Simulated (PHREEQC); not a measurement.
Predominance of Ag at 25 °C: total Ag 1e-07 mol/kgw, in an inert sodium salt; pH is set by adding NaOH or an inert acid, and the ionic strength runs from 0.010 to 0.15 mol/kgw over the map. No CO2 enters from the air. The second axis is pe, inside the stability field of water, with full redox equilibrium. The run lets Ag2O, AgMetal precipitate or redissolve, and no other solid.  Each point names the form that holds most of the Ag.

The numbers come from PHREEQC with the ion-association model, wateq4f.dat.

Q: Which form predominates at each of these points? (1) pH 1, pe 9.5 (Eh 0.56 V); (2) pH 11, pe -5.5 (Eh -0.33 V); (3) pH 13, pe -2.5 (Eh -0.15 V); (4) pH 6, pe 11 (Eh 0.65 V).

A: (1) Ag+; (2) AgMetal (solid); (3) AgMetal (solid); (4) Ag+.

Phases and species missing from the database can't appear, and slow reactions may keep a real system off this map.
